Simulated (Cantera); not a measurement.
Dilute partial oxidation

An isothermal, constant-pressure homogeneous reactor starts with 0.209 % C2H6, 0.338 % O2, 99.5 % N2, equivalence ratio 2.2, at 1573 K and 1000000 Pa.

Detailed kinetics in Cantera: GRI-Mech 3.0 (53 species, 325 reactions).

```
t (s)       x C2H6      x O2     x CH2     x CO    x H2O
--------  --------  --------  --------  -------  -------
0.000600   4.75e-6  0.000635   2.11e-7  0.00233  0.00262
0.00142    2.79e-6  0.000342   7.32e-8  0.00253  0.00290
0.00334    1.39e-6  0.000175   2.57e-8  0.00263  0.00306
0.00789    5.97e-7   8.18e-5   8.36e-9  0.00267  0.00314
0.0186     2.63e-7   3.20e-5   2.58e-9  0.00267  0.00316
0.0440     1.48e-7   7.83e-6  8.66e-10  0.00264  0.00313
0.104      1.07e-7   5.06e-7  4.52e-10  0.00257  0.00305
0.245      7.92e-8  8.47e-10  3.71e-10  0.00247  0.00292
0.578      5.10e-8  1.05e-12  3.04e-10  0.00240  0.00277
1.36       3.02e-8    <1e-12  2.41e-10  0.00247  0.00268
3.22       1.84e-8    <1e-12  1.81e-10  0.00266  0.00256
7.60       1.01e-8    <1e-12  1.17e-10  0.00295  0.00238
17.9       3.53e-9    <1e-12  5.78e-11  0.00329  0.00216
42.4      4.46e-10    <1e-12  1.72e-11  0.00351  0.00203
100       2.80e-12    <1e-12  1.23e-12  0.00357  0.00199
```
x: mole fraction; the columns are a selection and need not sum to one.

Equilibrium at this temperature and pressure: C2H6 <1e-12, O2 <1e-12, CH2 <1e-12, CO 0.00358, H2O 0.00199 (gas phase only).
